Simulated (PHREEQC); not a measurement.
# Sulfide liquor: speciation

Dissolve 28 mmol/kgw NH4HS, 32 mmol/kgw NaCl and 0.27 mmol/kgw NaAsO2 at 20 °C. Closed to the air; pH follows from the charge balance.

Model: ion-association model, wateq4f.dat, run in PHREEQC.

Precipitation was switched off in this run.

Predict the pH, ionic strength.

pH 8.29; ionic strength 0.0586 mol/kgw.

In which forms is S present?

HS- 94 %, H2S 4.0 %, AsS(OH)(HS)- 1.9 % of the S.

The polysulfide entries of wateq4f.dat were taken out for this run.
